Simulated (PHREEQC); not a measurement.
PHREEQC input (ion-association model, wateq4f.dat):

```
SOLUTION_MASTER_SPECIES
  An  An-  0  An  62.0  # stands for a non-complexing anion
SOLUTION_SPECIES
  An- = An-
    -log_k 0
    -gamma 3.0 0
PHASES
  Fix_H+
    H+ = H+
    -log_k 0
SOLUTION 1
  temp 25
  units mmol/kgw
  pH 7 charge
  S(6) 0.07937
  Na 300.158
  Zn 0.00037
  Cl 0.000144
  Cu(2) 7.2e-05
  An 300
END
SELECTED_OUTPUT 1
  -reset false
  -pH true
  -pe true
  -ionic_strength true
  -water true
  -totals Cl Cu Na S Zn Cu(1) Cu(2) S(-2) S(6)
  -molalities Hfo_wOH Hfo_wOH2+ Hfo_wO- Hfo_sOH Hfo_sOH2+ Hfo_sO- Hfo_sOZn+ Hfo_wOZn+ Hfo_wSO4- Hfo_wOHSO4-2
    Hfo_sOCu+ Hfo_wOCu+
  -saturation_indices Tenorite Brochantite Antlerite Atacamite Zincite(c) Zn4(OH)6SO4 Zn5(OH)8Cl2 Halite Mirabilite Chalcanthite
    Goslarite
USER_PUNCH 1
  -headings sigma psi
  10 PUNCH EDL("sigma", "Hfo"), EDL("psi", "Hfo")
PRINT
  -reset false
USE solution 1
SURFACE 1
  Hfo_wOH 2.92135e-05 600 0.013
  Hfo_sOH 7.30337e-07
EQUILIBRIUM_PHASES 1
  Fix_H+ -3 HAn 10
    -force_equality true
  O2(g) -0.68 10
END
# ... the last block is repeated for the other 16 points of pH, with NaOH or the acid as the point needs
```

Selected output (columns that matter, 13 of 17 rows; pH added in front):

```
pH	mu	Cu	Na	S	Zn	si_Tenorite	si_Brochantite	si_Antlerite	si_Atacamite	si_Zincite(c)	si_Zn4(OH)6SO4	si_Zn5(OH)8Cl2	si_Halite	si_Mirabilite
3	0.30148	7.1999e-08	0.30016	7.4879e-05	3.7e-07	-9.3054	-32.968	-24.228	-20.724	-12.115	-43.184	-63.404	-9.2535	-5.1332
3.5	0.30061	7.1993e-08	0.30016	7.4902e-05	3.7e-07	-8.3051	-29.958	-22.219	-19.223	-11.114	-40.175	-59.402	-9.2533	-5.125
4.5	0.30024	7.1353e-08	0.30016	7.549e-05	3.6996e-07	-6.3089	-23.967	-18.224	-16.231	-9.1141	-34.168	-51.401	-9.2532	-5.1183
5	0.30022	6.6688e-08	0.30016	7.6322e-05	3.6968e-07	-5.3384	-21.08	-16.307	-14.79	-8.1145	-31.164	-47.403	-9.2532	-5.1132
5.5	0.30021	4.4418e-08	0.30016	7.7446e-05	3.675e-07	-4.5155	-18.782	-14.832	-13.644	-7.1171	-28.168	-43.416	-9.2532	-5.1068
6.5	0.3002	2.6545e-09	0.30016	7.906e-05	2.8567e-07	-3.767	-17.779	-14.578	-13.147	-5.227	-22.599	-35.966	-9.2532	-5.0978
7	0.3002	7.0526e-10	0.30016	7.9289e-05	1.408e-07	-3.5168	-17.777	-14.825	-13.147	-4.5357	-20.832	-33.509	-9.2532	-5.0966
7.5	0.30019	4.8537e-10	0.30016	7.9352e-05	3.5643e-08	-3.3002	-17.91	-15.175	-13.213	-4.1376	-20.24	-32.518	-9.2532	-5.0962
8.5	0.3002	8.1437e-10	0.30017	7.9369e-05	1.1689e-09	-2.9965	-18.695	-16.264	-13.606	-3.7817	-20.816	-32.739	-9.2532	-5.0961
9	0.30021	1.1775e-09	0.30018	7.937e-05	5.553e-10	-2.835	-19.049	-16.78	-13.783	-3.6172	-21.158	-32.917	-9.2532	-5.0961
9.5	0.30024	1.8469e-09	0.30021	7.937e-05	6.6582e-10	-2.6393	-19.266	-17.193	-13.892	-3.4176	-21.36	-32.919	-9.2532	-5.096
10.5	0.30067	6.5116e-09	0.30064	7.937e-05	2.6389e-09	-2.093	-19.082	-17.554	-13.799	-2.845	-21.07	-32.056	-9.2526	-5.0953
11	0.30168	1.5073e-08	0.30165	7.937e-05	8.7567e-09	-1.7311	-18.635	-17.469	-13.575	-2.4324	-20.42	-30.993	-9.2514	-5.0935
```

The database's constant for dissolved Cu(OH)2 is higher than later reviews accept. The oxide is taken as insoluble; below pH 4 it would dissolve.
